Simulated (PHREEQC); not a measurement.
PHREEQC input (ion-association model, phreeqc.dat):

```
SOLUTION 1
  temp 20
  pressure 500
  units mol/kgw
  pH 7 charge
  S(6) 0.0048
  Zn 0.002
  Cl 0.45
  Cu(2) 0.14
  Na 0.0056
END
```

Output (species under 1e-08 mol/kgw left out):

```
Initial solution 1.

-----------------------------Solution composition------------------------------

	Elements           Molality       Moles

	Cl                4.500e-01   4.500e-01
	Cu(2)             1.400e-01   1.400e-01
	Na                5.600e-03   5.600e-03
	S(6)              4.800e-03   4.800e-03
	Zn                2.000e-03   2.000e-03

----------------------------Description of solution----------------------------

                                       pH  =   0.891      Charge balance
                                       pe  =   4.000
    Specific Conductance (µS/cm,  20°C)  = 63910
                        Density (g/cm³)  =   1.04044
                               Volume (L)  =   0.98587
                        Activity of water  =   0.987
                 Ionic strength (mol/kgw)  =   5.454e-01
                       Mass of water (kg)  =   1.000e+00
                 Total alkalinity (eq/kg)  =  -1.700e-01
                       Temperature (°C)  =  20.00
                           Pressure (atm)  = 500.00
                  Electrical balance (eq)  =   2.066e-11
 Percent error, 100*(Cat-|An|)/(Cat+|An|)  =   0.00
                               Iterations  =  10
                                  Total H  = 1.111824e+02
                                  Total O  = 5.552542e+01

----------------------------Distribution of species----------------------------

                                               Log       Log       Log    mole V
   Species          Molality    Activity  Molality  Activity     Gamma  cm³/mol

   H+              1.675e-01   1.286e-01    -0.776    -0.891    -0.115      0.00
   H2O             5.551e+01   9.874e-01     1.744    -0.006     0.000     17.66
Cl            4.500e-01
   Cl-             4.229e-01   2.762e-01    -0.374    -0.559    -0.185     18.82
   CuCl+           2.296e-02   1.498e-02    -1.639    -1.824    -0.186      2.99
   CuCl2           1.743e-03   1.977e-03    -2.759    -2.704     0.055     24.79
   ZnCl+           4.302e-04   2.806e-04    -3.366    -3.552    -0.186    -18.57
   ZnCl3-          4.381e-05   2.858e-05    -4.358    -4.544    -0.186     10.45
   ZnCl2           6.829e-06   7.743e-06    -5.166    -5.111     0.055    112.53
   CuCl3-          6.704e-06   4.374e-06    -5.174    -5.359    -0.186     (0)
   ZnCl4-2         1.633e-06   3.567e-07    -5.787    -6.448    -0.661    143.31
   CuCl4-2         3.641e-08   7.952e-09    -7.439    -8.100    -0.661     (0)
Cu(2)         1.400e-01
   Cu+2            1.143e-01   2.902e-02    -0.942    -1.537    -0.596    -21.40
   CuCl+           2.296e-02   1.498e-02    -1.639    -1.824    -0.186      2.99
   CuCl2           1.743e-03   1.977e-03    -2.759    -2.704     0.055     24.79
   CuSO4           9.377e-04   1.063e-03    -3.028    -2.973     0.055     12.42
   CuCl3-          6.704e-06   4.374e-06    -5.174    -5.359    -0.186     (0)
   CuCl4-2         3.641e-08   7.952e-09    -7.439    -8.100    -0.661     (0)
Na            5.600e-03
   Na+             5.593e-03   4.061e-03    -2.252    -2.391    -0.139      0.53
   NaSO4-          7.470e-06   5.188e-06    -5.127    -5.285    -0.158     17.57
S(6)          4.800e-03
   HSO4-           2.493e-03   1.852e-03    -2.603    -2.732    -0.129     39.60
   SO4-2           1.351e-03   2.805e-04    -2.869    -3.552    -0.683     13.98
   CuSO4           9.377e-04   1.063e-03    -3.028    -2.973     0.055     12.42
   ZnSO4           1.015e-05   1.151e-05    -4.994    -4.939     0.055     22.58
   NaSO4-          7.470e-06   5.188e-06    -5.127    -5.285    -0.158     17.57
   Zn(SO4)2-2      2.387e-07   7.271e-08    -6.622    -7.138    -0.516    -10.69
Zn            2.000e-03
   Zn+2            1.507e-03   3.291e-04    -2.822    -3.483    -0.661    -19.97
   ZnCl+           4.302e-04   2.806e-04    -3.366    -3.552    -0.186    -18.57
   ZnCl3-          4.381e-05   2.858e-05    -4.358    -4.544    -0.186     10.45
   ZnSO4           1.015e-05   1.151e-05    -4.994    -4.939     0.055     22.58
   ZnCl2           6.829e-06   7.743e-06    -5.166    -5.111     0.055    112.53
   ZnCl4-2         1.633e-06   3.567e-07    -5.787    -6.448    -0.661    143.31
   Zn(SO4)2-2      2.387e-07   7.271e-08    -6.622    -7.138    -0.516    -10.69

------------------------------Saturation indices-------------------------------

  Phase               SI** log IAP   log K(293 K, 500 atm)

  H2(g)            -9.82    -13.17   -3.34  H2
  H2O(g)           -1.48     -0.01    1.47  H2O
  Halite           -4.59     -2.95    1.64  NaCl
  O2(g)           -65.04    -68.16   -3.12  O2
  Zn(OH)2(e)      -13.07     -1.71   11.36  Zn(OH)2

**For a gas, SI = log10(fugacity). Fugacity = pressure * phi / 1 atm.
  For ideal gases, phi = 1.
```

This is a speciation only: nothing precipitates in the calculation. Complexes and solids missing from the database can't appear. Under pressure, the constants of complexes without a molar volume in the database are unreliable. Rows of some solids may be left out of the saturation table. The pe isn't typed and stays at its default of 4, so the indices of metals, sulfur and redox gases mean little. The printed conductance leaves out ions that have no diffusion coefficient in the database. Solids without a molar volume get a wrong pressure term in the table.
